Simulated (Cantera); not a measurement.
Reactions in the system Cl-O-Pb

Source: NASA polynomial tables (part measured, part estimated), evaluated in Cantera. Values are per mole of reaction as written; species without (g) are pure solids or liquids, kept so even where they would boil at 1 bar.

PbO(g) + Cl₂(g) = PbCl₂ + O(g)

```tsv
T (K)	ΔH° (kJ)	ΔS° (J/K)	ΔG° (kJ)	log10 K	condensed phases
300	-180.5	-165.9	-130.7	22.76	PbCl₂(s)
473	-174.9	-151.2	-103.4	11.42	PbCl₂(s)
573	-171.6	-144.8	-88.6	8.08	PbCl₂(s)
673	-168.0	-139.2	-74.4	5.77	PbCl₂(s)
773	-164.3	-134.0	-60.7	4.10	PbCl₂(s)
873	-136.6	-98.6	-50.5	3.02	PbCl₂(l)
973	-130.8	-92.3	-41.0	2.20	PbCl₂(l)
1073	-125.0	-86.6	-32.0	1.56	PbCl₂(l)
1173	-119.2	-81.5	-23.6	1.05	PbCl₂(l)
1273	-113.5	-76.8	-15.7	0.64	PbCl₂(l)
1373	-107.7	-72.4	-8.2	0.31	PbCl₂(l)
```
